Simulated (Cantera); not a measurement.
Cantera run:

```python
import numpy as np
import cantera as ct

gas_names = """
    C2H2,acetylene OH C2H5OH
""".split()
cond_names = """
    AL(cr) AL(L) AL2O3(a) AL2O3(L)
""".split()


# ... load() reads the species with a 1 bar reference pressure and builds the phases ...
species = {s.name: s for s in load("nasa_gas.yaml", gas_names) + load("nasa_condensed.yaml", cond_names)}
# Each term lists the table entries of one substance; the one whose range holds T is used.
reactions = {
    'C2H2(g) + 4 OH(g) + 2 Al = C2H5OH(g) + Al2O3':
        [(-1, ['C2H2,acetylene']), (-4, ['OH']), (-2, ['AL(cr)', 'AL(L)']), (1, ['C2H5OH']), (1, ['AL2O3(a)', 'AL2O3(L)'])],
}


def pick(names, T):
    return next(species[n] for n in names if species[n].thermo.min_temp <= T <= species[n].thermo.max_temp)


results = []
for label, terms in reactions.items():
    print(label)
    print("     T/K   dH/kJ  dS/(J/K)   dG/kJ   log10 K")
    for T in [300, 1325, 1375, 1425, 1475, 1525, 1575]:
        used = [(nu, pick(names, T)) for nu, names in terms]
        dH = sum(nu * s.thermo.h(T) for nu, s in used) / 1e6
        dS = sum(nu * s.thermo.s(T) for nu, s in used) / 1e3
        dG = dH - T * dS / 1e3
        logK = -dG * 1e6 / (ct.gas_constant * T * np.log(10))
        results.append((label, T, dH, dS, dG, logK, [s.name for _, s in used]))
        print(f"{T:8g} {dH:8.1f} {dS:8.1f} {dG:8.1f} {logK:8.2f}")
```

Output:

```
C2H2(g) + 4 OH(g) + 2 Al = C2H5OH(g) + Al2O3
     T/K   dH/kJ  dS/(J/K)   dG/kJ   log10 K
     300  -2296.4   -661.3  -2098.0   365.28
    1325  -2321.5   -705.3  -1387.1    54.68
    1375  -2320.4   -704.4  -1351.8    51.35
    1425  -2319.1   -703.5  -1316.6    48.26
    1475  -2317.9   -702.7  -1281.5    45.38
    1525  -2316.6   -701.8  -1246.3    42.69
    1575  -2315.2   -700.9  -1211.3    40.17
```

Standard-state values (1 bar) from the NASA 1993 polynomials, evaluated with Cantera. Condensed species are held in their standard states even where they would react or evaporate.
